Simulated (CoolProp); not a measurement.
Saturated liquid density (kg/m³) of CF3OCH3 (HFE-143m): the reference equation beside estimates from Tc = 377.9 K, pc = 3.645 MPa, ω = 0.289. Rackett uses Z = 0.29056 − 0.08775 ω.

Computed with CoolProp (reference Helmholtz-energy equation of state, Akasaka 2012).

```csv
T (K),reference,Rackett,van der Waals,Redlich-Kwong,Soave-Redlich-Kwong,Peng-Robinson
253.5,1226,1150,678.8,989.3,1032,1168
264,1196,1123,663.2,961.8,1007,1139
274.5,1166,1094,646.8,932.5,978.6,1109
285,1134,1064,629.4,901.4,948.5,1075
295.5,1101,1033,610.8,868.1,915.6,1039
306,1065,999.6,591.0,832.3,879.8,998.6
316.5,1027,963.9,569.5,793.7,840.2,953.8
327,984.5,925.0,546.0,751.4,796.2,903.5
337.5,937.2,881.8,519.9,704.5,746.5,846.1
348,882.5,832.4,490.1,651.4,689.0,779.2
358.5,815.7,772.4,454.3,588.6,619.9,698.0
```

Absolute difference from the reference over all 11 rows, mean and median: Rackett 6.0 and 6.1 %, van der Waals 44.5 and 44.5 %, Redlich-Kwong 22.5 and 21.8 %, Soave-Redlich-Kwong 18.4 and 17.4 %, Peng-Robinson 7.5 and 6.2 %.
